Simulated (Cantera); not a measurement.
An isothermal, constant-pressure homogeneous reactor starts with 0.664 % C2H4, 0.208 % O2, 99.1 % N2, equivalence ratio 9.6, at 1475 K and 1100000 Pa.

Computed with Cantera and GRI-Mech 3.0 (53 species, 325 reactions). GRI-Mech 3.0 was tuned for natural gas; its chemistry of ethylene as a main component is partial and can be far from experiment. GRI-Mech 3.0 stops at C3 and has no aromatics, soot or wall deposition, so with more carbon than oxygen in the feed, carbon stays in small species such as C2H2 where larger ones or solid carbon would form.

x: mole fraction; the columns are a selection and need not sum to one.

```json
[
 {"t (s)": "2.00e-6", "x C2H4": "0.00664", "x O2": "0.00208", "x N2O": "<1e-12", "x C2H": "<1e-12", "x HO2": "7.76e-11", "x CH2O": "1.11e-10"},
 {"t (s)": "6.32e-6", "x C2H4": "0.00664", "x O2": "0.00208", "x N2O": "<1e-12", "x C2H": "<1e-12", "x HO2": "1.06e-9", "x CH2O": "1.39e-9"},
 {"t (s)": "2.00e-5", "x C2H4": "0.00664", "x O2": "0.00208", "x N2O": "3.35e-12", "x C2H": "<1e-12", "x HO2": "4.31e-8", "x CH2O": "5.76e-8"},
 {"t (s)": "6.32e-5", "x C2H4": "?", "x O2": "?", "x N2O": "?", "x C2H": "?", "x HO2": "?", "x CH2O": "?"},
 {"t (s)": "0.000200", "x C2H4": "0.00345", "x O2": "0.000922", "x N2O": "9.29e-9", "x C2H": "2.07e-8", "x HO2": "1.66e-6", "x CH2O": "3.07e-5"},
 {"t (s)": "0.000632", "x C2H4": "0.00199", "x O2": "0.000451", "x N2O": "1.12e-8", "x C2H": "7.86e-9", "x HO2": "5.61e-7", "x CH2O": "1.03e-5"},
 {"t (s)": "0.00200", "x C2H4": "0.000921", "x O2": "0.000203", "x N2O": "9.54e-9", "x C2H": "3.44e-9", "x HO2": "1.76e-7", "x CH2O": "2.95e-6"},
 {"t (s)": "0.00632", "x C2H4": "0.000335", "x O2": "8.39e-5", "x N2O": "4.73e-9", "x C2H": "1.54e-9", "x HO2": "4.52e-8", "x CH2O": "8.10e-7"},
 {"t (s)": "0.0200", "x C2H4": "0.000140", "x O2": "2.87e-5", "x N2O": "7.58e-10", "x C2H": "7.23e-10", "x HO2": "8.93e-9", "x CH2O": "2.16e-7"},
 {"t (s)": "0.0632", "x C2H4": "0.000108", "x O2": "5.24e-6", "x N2O": "4.79e-11", "x C2H": "4.43e-10", "x HO2": "1.10e-9", "x CH2O": "3.85e-8"},
 {"t (s)": "0.200", "x C2H4": "0.000107", "x O2": "9.06e-8", "x N2O": "<1e-12", "x C2H": "3.92e-10", "x HO2": "1.74e-11", "x CH2O": "4.04e-9"},
 {"t (s)": "0.632", "x C2H4": "0.000109", "x O2": "<1e-12", "x N2O": "<1e-12", "x C2H": "3.89e-10", "x HO2": "<1e-12", "x CH2O": "?"},
 {"t (s)": "2.00", "x C2H4": "0.000112", "x O2": "<1e-12", "x N2O": "<1e-12", "x C2H": "3.83e-10", "x HO2": "<1e-12", "x CH2O": "2.68e-9"}
]
```

What belongs in the gaps?


- 6.32e-5, x C2H4: 0.00573
- 6.32e-5, x O2: 0.00179
- 6.32e-5, x N2O: 3.00e-9
- 6.32e-5, x C2H: 3.76e-8
- 6.32e-5, x HO2: 5.12e-6
- 6.32e-5, x CH2O: 4.52e-5
- 0.632, x CH2O: 3.21e-9
